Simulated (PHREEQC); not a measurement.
A solution holds 0.0025 mol Na2HAsO4, 0.0039 mol HCl and 0.25 mol FeCl3 per kg of water, at 25 °C. Closed to the air; pH follows from the charge balance.

Model: ion-association model, wateq4f.dat, run in PHREEQC.

Question: Give the saturation index SI = log(IAP/K) of Fe(OH)3(a) (Fe(OH)3), Hematite (Fe2O3), Halite (NaCl), Scorodite (FeAsO4:2H2O), before anything precipitates. Which could form?

Answer: Fe(OH)3(a) -1.79; Hematite +10.23; Halite -4.54; Scorodite -0.48. Supersaturated: Hematite. (pH 1.89.)

The ionic strength is past about 0.7 mol/kgw, beyond the range of this activity model, so the values are rough. The database's scorodite may be far more soluble than the real mineral, and it has no iron arsenate complexes; the constant wasn't checked at its source.

A positive SI says that a solid can form, not how fast.
